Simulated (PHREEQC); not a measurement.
PHREEQC input (ion-association model, wateq4f.dat):

```
SOLUTION 1
  temp 25
  units mol/kgw
  pH 7 charge
  N(-3) 1.1
  Cl 0.087
  Na 0.087
END
```

Output (species under 1e-08 mol/kgw left out):

```
Initial solution 1.

-----------------------------Solution composition------------------------------

	Elements           Molality       Moles

	Cl                8.700e-02   8.700e-02
	N(-3)             1.100e+00   1.100e+00
	Na                8.700e-02   8.700e-02

----------------------------Description of solution----------------------------

                                       pH  =  11.641      Charge balance
                                       pe  =   4.000
                        Activity of water  =   0.978
                 Ionic strength (mol/kgw)  =   9.259e-02
                       Mass of water (kg)  =   1.000e+00
                 Total alkalinity (eq/kg)  =   1.100e+00
                       Temperature (°C)  =  25.00
                  Electrical balance (eq)  =  -6.488e-10
 Percent error, 100*(Cat-|An|)/(Cat+|An|)  =  -0.00
                               Iterations  =   9
                                  Total H  = 1.143236e+02
                                  Total O  = 5.551180e+01

----------------------------Distribution of species----------------------------

                                               Log       Log       Log    mole V
   Species          Molality    Activity  Molality  Activity     Gamma  cm³/mol

   OH-             5.585e-03   4.286e-03    -2.253    -2.368    -0.115     (0)
   H2O             5.551e+01   9.782e-01     1.744    -0.010     0.000     18.07
Cl            8.700e-02
   Cl-             8.700e-02   6.698e-02    -1.060    -1.174    -0.114     (0)
N(-3)         1.100e+00
   NH3             1.094e+00   1.094e+00     0.039     0.039     0.000     (0)
   NH4+            5.585e-03   4.388e-03    -2.253    -2.358    -0.105     (0)
Na            8.700e-02
   Na+             8.700e-02   6.849e-02    -1.060    -1.164    -0.104     (0)

------------------------------Saturation indices-------------------------------

  Phase               SI** log IAP   log K(298 K,   1 atm)

  H2(g)           -31.28    -34.43   -3.15  H2
  H2O(g)           -1.52     -0.01    1.51  H2O
  Halite           -3.92     -2.34    1.58  NaCl
  NH3(g)           -1.73      0.04    1.77  NH3
  O2(g)           -20.64    -23.53   -2.89  O2

**For a gas, SI = log10(fugacity). Fugacity = pressure * phi / 1 atm.
  For ideal gases, phi = 1.
```

Precipitation was switched off in this run. Rows of some solids may be left out of the saturation table. The pe isn't typed and stays at its default of 4, so the indices of metals, sulfur and redox gases mean little.
